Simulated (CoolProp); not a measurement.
A single-stage vapour-compression cycle with the fluid: evaporating at 255.15 K (dew point), condensing at 302.15 K (bubble point), superheat 8 K, subcooling 5 K, compressor efficiency 0.8, no pressure losses. The same conditions are run with several fluids, on thermodynamics alone (safety and materials aside).

Values from CoolProp's reference Helmholtz-energy equation of state of each fluid (R11: Jacobsen 1992; n-perfluoropentane: Gao 2022; carbonyl sulfide: Lemmon 2006; R141b: Lemmon 2006; R1123: Akasaka 2020; R404A: Lemmon 2003). Blends and air are pseudo-pure fits.

| fluid | cooling COP | pressure ratio | discharge temperature (K) | refrigerating effect (kJ/kg) | volumetric capacity (kJ/m³) |
|---|---|---|---|---|---|
| R11 | 3.87 | 6.99 | 339.0 | 164 | 181 |
| n-perfluoropentane | 3.35 | 8.39 | 302.1 | [?] | 106 |
| carbonyl sulfide | 3.62 | 3.86 | 365.9 | 237 | [?] |
| R141b | 3.87 | 7.88 | 334.9 | 204 | 127 |
| R1123 | [?] | 3.80 | 329.7 | 134 | 3490 |
| R404A | 3.37 | 4.30 | 322.5 | 129 | [?] |

Task: What belongs in the gaps?

Result: 
- n-perfluoropentane, refrigerating effect (kJ/kg): 67.1
- carbonyl sulfide, volumetric capacity (kJ/m³): 2540
- R1123, cooling COP: 3.28
- R404A, volumetric capacity (kJ/m³): 2040

The compression ends wet for: n-perfluoropentane.
